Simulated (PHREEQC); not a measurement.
A solution holds 3.5 mol H2SO4 and 0.0088 mol Na2B4O7 per kg of water, at 25 °C. It is in equilibrium with CO2 at log p = -1 (atm). Otherwise closed; pH follows from the charge balance.

Computed with PHREEQC (Pitzer model, pitzer.dat).

```csv
quantity,before,after
pH,-1.34,-1.50
HCO3- (mol/kgw),6.54e-10,5.17e-10
"SI of Boric_acid,s (B(OH)3)",-1.41,-1.41
SI of Nahcolite (NaHCO3),-11.22,-11.33
```

Which change was made?
A) diluted 100-fold with water
B) H2SO4 left out
C) H2SO4 from 3.5 to 3.85 mol/kgw

C, H2SO4 from 3.5 to 3.85 mol/kgw

No solid was allowed to form. In brines, pH and single-ion activities rest on the MacInnes convention.
